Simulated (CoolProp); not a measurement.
The fluid at 298.15 K and 0.145 MPa is throttled through a valve to 0.0265 MPa with no heat exchange. The same conditions are run with several fluids, on thermodynamics alone (safety and materials aside).

Values from CoolProp's reference Helmholtz-energy equation of state of each fluid (R142b: Lemmon 2006; chloromethane (R40): Thol 2014; vinyl chloride: Thol 2022; CF3OCH3 (HFE-143m): Akasaka 2012; R227EA: Lemmon 2016).

```
fluid                temperature change (K)  final density (kg/m³)
-------------------  ----------------------  ---------------------
R142b                                  -3.2                   1.09
chloromethane (R40)                       ?                      ?
vinyl chloride                         -3.2                      ?
CF3OCH3 (HFE-143m)                        ?                   1.09
R227EA                                    ?                   1.84
```

Q: Fill in the missing entries.

A: 
- chloromethane (R40), temperature change (K): -4.5
- chloromethane (R40), final density (kg/m³): 0.551
- vinyl chloride, final density (kg/m³): 0.679
- CF3OCH3 (HFE-143m), temperature change (K): -2.9
- R227EA, temperature change (K): -2.2
